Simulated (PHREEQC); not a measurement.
Consider water at 20 °C with 0.0012 mol SrCl2, 0.011 mol Na2SO4 and 0.034 mol MgSO4 per kg of water. Closed to the air; pH follows from the charge balance.

Computed with PHREEQC (ion-association model, phreeqc.dat).

| quantity | before | after |
|---|---|---|
| pH | 6.95 | 6.98 |
| ionic strength (mol/kgw) | 0.107 | 0.132 |
| SO4-2 (mol/kgw) | 0.0280 | 0.0364 |
| Mg+2 (mol/kgw) | 0.0186 | 0.0175 |
| MgSO4 (mol/kgw) | 0.0155 | 0.0165 |

**Question.** Name the change that produced these shifts.
A. SrCl2 left out
B. diluted 2-fold with water
C. SrCl2 replaced by FeCl3 at the same molality
D. Na2SO4 from 0.011 to 0.022 mol/kgw
E. SrCl2 from 0.0012 to 0.006 mol/kgw

**Answer.** D, Na2SO4 from 0.011 to 0.022 mol/kgw

This is a speciation only: nothing precipitates in the calculation. Some of these states are supersaturated (in Celestite, for instance).
